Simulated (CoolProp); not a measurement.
The fluid at 398.9 K and 0.22 MPa is throttled through a valve to 0.056 MPa with no heat exchange. The same conditions are run with several fluids, on thermodynamics alone (safety and materials aside).

Values from CoolProp's reference Helmholtz-energy equation of state of each fluid (R115: Lemmon 2016; acetone: Lemmon 2006; n-perfluorobutane: Gao 2022; R245fa: Akasaka 2015; tetrahydrofuran: Fiedler 2023).

```json
[
 {"fluid": "R115", "temperature change (K)": "[?]", "final density (kg/m³)": "2.63"},
 {"fluid": "acetone", "temperature change (K)": "[?]", "final density (kg/m³)": "[?]"},
 {"fluid": "n-perfluorobutane", "temperature change (K)": "-1.1", "final density (kg/m³)": "4.06"},
 {"fluid": "R245fa", "temperature change (K)": "-1.7", "final density (kg/m³)": "[?]"},
 {"fluid": "tetrahydrofuran", "temperature change (K)": "[?]", "final density (kg/m³)": "[?]"}
]
```

**Question.** Some entries are withheld; supply them.

**Answer.** 
- R115, temperature change (K): -1.0
- acetone, temperature change (K): -5.2
- acetone, final density (kg/m³): 1.01
- R245fa, final density (kg/m³): 2.29
- tetrahydrofuran, temperature change (K): -2.7
- tetrahydrofuran, final density (kg/m³): 1.24
